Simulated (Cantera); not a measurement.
Feed: 1 mol HMDSO, a varied amount of NO, 66 mol N2, equilibrated at 13300 Pa.

Method: chemical equilibrium by Gibbs-energy minimisation in Cantera with the NASA 1993 tables (ideal gas, pure condensed phases). Candidate condensed phases: C, C6H6, C7H8, C8H18, H2O, Si, SiC, SiO2, Si2N2O, Si3N4; 151 gas species. The feed counts by its element totals alone. Mutual solubility and eutectic melting of coexisting phases are not modelled. The tables hold silica as quartz up to 1696 K and as liquid above; real silica turns to tridymite and cristobalite and melts near 1996 K. The numbers say what is thermodynamically allowed, not how fast it happens.

Problem. What condenses at these points (T in °C, n(NO) in mol): (902, 8); (1302, 0.13); (952, 3.2); (1252, 8); (1102, 0.32); (802, 2); (1002, 2); (1152, 2)?

Solution. 
```
T (°C)  n(NO) in mol   condensed phases  Si condensed (%)
------  ------------  -----------------  ----------------
902                8           C + SiO2             100.0
1302            0.13   C + SiC + Si2N2O             100.0
952              3.2         C + Si2N2O             100.0
1252               8      SiO2 + Si2N2O              99.7
1102            0.32         C + Si2N2O             100.0
802                2  C + SiO2 + Si2N2O             100.0
1002               2         C + Si2N2O             100.0
1152               2         C + Si2N2O             100.0
```
